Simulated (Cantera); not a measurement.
Cantera run:

```python
import numpy as np
import cantera as ct

gas_names = [...]  # 139 gases of nasa_gas.yaml made of C, H, N, O, Ti
cond_names = """
    C(gr) C6H6(L) C7H8(L) C8H18(L),n-octa H2O(s) H2O(L) Ti(a) Ti(b) Ti(L) TiC(s) TiC(L) TiN(s) TiN(L)
    TiO(a) TiO(b) TiO(L) TiO2(ru) TiO2(L) Ti2O3(a) Ti2O3(b) Ti2O3(L) Ti3O5(a) Ti3O5(b) Ti3O5(L) Ti4O7(s)
    Ti4O7(L)
""".split()


# ... load() reads the species with a 1 bar reference pressure and builds the phases ...
atoms = {
    'Ti(OiPr)4': {'Ti': 1, 'C': 12, 'H': 28, 'O': 4},
    'H2O': {'H': 2, 'O': 1},
    'N2': {'N': 2},
}
top_T = {'C(gr)': 4500}  # K; cautious upper limits of use, not melting points


# ... equilibrate(T, P, feed) seeds the gas with the atoms and calls Mixture.equilibrate('TP', solver="vcs", rtol=1e-11, max_steps=5000) ...
results = []
T = 1698  # K
P = 1000  # Pa
for m in [0.66, 0.91, 1.3, 1.7, 2.4, 3.3, 4.6, 6.3, 8.7, 12]:
    feed = {'Ti(OiPr)4': 1, 'H2O': m, 'N2': 15}  # mol
    mix = equilibrate(T, P, feed)
    results.append((T, P, feed, dict(zip(mix.species_names, mix.species_moles))))
    x = sorted(zip(gas.X, gas.species_names), reverse=True)
    print(f"T = {T:g} K  P = {P:g} Pa  n(H2O) = {m:g} mol  gas = {mix.phase_moles(0):.4g} mol")
    print("   x: " + "  ".join(f"{s} {v:.3e}" for v, s in x if v > 1e-05))
    print("   condensed (mol): " + ("  ".join(f"{mix.phase(i).name} {mix.phase_moles(i):.4g}"
          for i in range(1, mix.n_phases) if mix.phase_moles(i) > 1e-12) or "none"))
```

Result:

```
T = 1698 K  P = 1000 Pa  n(H2O) = 0.66 mol  gas = 34.34 mol
   x: N2 4.361e-01  H2 4.256e-01  CO 1.357e-01  HCN 1.561e-03  H 9.434e-04  HNC 4.645e-05  C2H2,acetylene 3.067e-05
   condensed (mol): C(gr) 6.283  TiC(s) 1
T = 1698 K  P = 1000 Pa  n(H2O) = 0.91 mol  gas = 34.84 mol
   x: N2 4.298e-01  H2 4.267e-01  CO 1.409e-01  HCN 1.552e-03  H 9.446e-04  HNC 4.617e-05  C2H2,acetylene 3.075e-05
   condensed (mol): C(gr) 6.032  TiC(s) 1
T = 1698 K  P = 1000 Pa  n(H2O) = 1.3 mol  gas = 35.62 mol
   x: H2 4.283e-01  N2 4.204e-01  CO 1.488e-01  HCN 1.537e-03  H 9.463e-04  HNC 4.575e-05  C2H2,acetylene 3.086e-05
   condensed (mol): C(gr) 5.641  TiC(s) 1
T = 1698 K  P = 1000 Pa  n(H2O) = 1.7 mol  gas = 36.42 mol
   x: H2 4.298e-01  N2 4.111e-01  CO 1.565e-01  HCN 1.523e-03  H 9.480e-04  HNC 4.532e-05  C2H2,acetylene 3.097e-05
   condensed (mol): C(gr) 5.241  TiC(s) 1
T = 1698 K  P = 1000 Pa  n(H2O) = 2.4 mol  gas = 37.82 mol
   x: H2 4.324e-01  N2 3.959e-01  CO 1.692e-01  HCN 1.499e-03  H 9.508e-04  HNC 4.461e-05  C2H2,acetylene 3.116e-05
   condensed (mol): C(gr) 4.539  TiC(s) 1
T = 1698 K  P = 1000 Pa  n(H2O) = 3.3 mol  gas = 39.62 mol
   x: H2 4.354e-01  N2 3.779e-01  CO 1.843e-01  HCN 1.470e-03  H 9.541e-04  HNC 4.373e-05  C2H2,acetylene 3.137e-05
   condensed (mol): C(gr) 3.637  TiC(s) 1
T = 1698 K  P = 1000 Pa  n(H2O) = 4.6 mol  gas = 42.22 mol
   x: H2 4.393e-01  N2 3.545e-01  CO 2.037e-01  HCN 1.430e-03  H 9.584e-04  HNC 4.255e-05  C2H2,acetylene 3.165e-05
   condensed (mol): C(gr) 2.335  TiC(s) 1
T = 1698 K  P = 1000 Pa  n(H2O) = 6.3 mol  gas = 45.62 mol
   x: H2 4.437e-01  N2 3.281e-01  CO 2.258e-01  HCN 1.382e-03  H 9.632e-04  HNC 4.114e-05  C2H2,acetylene 3.197e-05
   condensed (mol): C(gr) 0.6321  TiC(s) 1
T = 1698 K  P = 1000 Pa  n(H2O) = 8.7 mol  gas = 49.45 mol
   x: H2 4.583e-01  N2 2.978e-01  CO 2.426e-01  H 9.790e-04  H2O 1.830e-04  CO2 2.842e-05
   condensed (mol): TiN(s) 0.5402  Ti2O3(b) 0.2299
T = 1698 K  P = 1000 Pa  n(H2O) = 12 mol  gas = 53.03 mol
   x: H2 4.568e-01  N2 2.829e-01  CO 2.216e-01  H2O 3.302e-02  CO2 4.698e-03  H 9.773e-04
   condensed (mol): TiO2(ru) 1
```

These are equilibrium values from Cantera (NASA tables, ideal gas, pure condensed phases), not measurements of a reactor. The feed counts by its element totals alone. Mutual solubility and eutectic melting of coexisting phases are not modelled. TiN, TiC: taken at fixed stoichiometry. Condensed phases not in the tables: solid solutions among these carbides, nitrides and lower oxides.
